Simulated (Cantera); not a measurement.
Input: 1 mol FeS2, a varied amount of O2, equilibrated at 1.00 bar.

Method: chemical equilibrium by Gibbs-energy minimisation in Cantera with the NASA 1993 tables (ideal gas, pure condensed phases). Candidate condensed phases: Fe, FeO, FeS, FeSO4, FeS2, Fe2O3, Fe2(SO4)3, Fe3O4, S; 12 gas species. Metal and sulfide melt together well below either melting point, which pure phases cannot show. Mutual solubility and eutectic melting of coexisting phases are not modelled. The tables' stoichiometric FeO is somewhat more stable than real wüstite, so its field is too wide. FeO, FeS: taken at fixed stoichiometry. Equilibrium is a limit: real reactors are often held back by kinetics, nucleation or transport.

Stable condensed phases, one row left out:

```
T in K \ n(O2) in mol
         0.23 0.33 0.48 0.69 0.99  1.4  2.1    3  4.3  6.1  8.8
   1498     A    A    A    A    B    B    C    D    D    D    D
   1448     A    A    A    A    B    B    B    D    D    D    D
   1398     A    A    A    A    E    E    E    D    D    D    D
   1348     A    A    A    A    E    E    E    D    D    D    D
   1298     A    A    A    A    E    E    E    D    D    D    D
   1248     A    A    A    A    E    E    E    D    D    D    D
   1198     A    A    A    A    E    E    E    D    D    D    D
   1148     A    A    A    A    E    E    E    D    D    D    D
   1098     A    A    A    A    E    E    E    D    D    D    D
   1048     A    A    A    A    E    E    E    D    D    D    D
    948     F    F    F    F    E    E    E    G    H    H    G
    898     I    I    I    I    I    I    I    J    H    H    H
    848     I    I    I    I    I    I    I    J    H    H    H
```

A: FeS; B: FeO + FeS; C: FeO; D: Fe2O3; E: FeS + Fe3O4; F: FeS + FeS2; G: Fe2O3 + Fe2(SO4)3; H: Fe2(SO4)3; I: FeS2 + Fe3O4; J: FeSO4 + Fe2O3.

Question: Give the row for 998 K.

Answer: 0.23: FeS + FeS2; 0.33: FeS + FeS2; 0.48: FeS; 0.69: FeS; 0.99: FeS + Fe3O4; 1.4: FeS + Fe3O4; 2.1: FeS + Fe3O4; 3: Fe2O3; 4.3: Fe2O3 + Fe2(SO4)3; 6.1: Fe2O3; 8.8: Fe2O3.
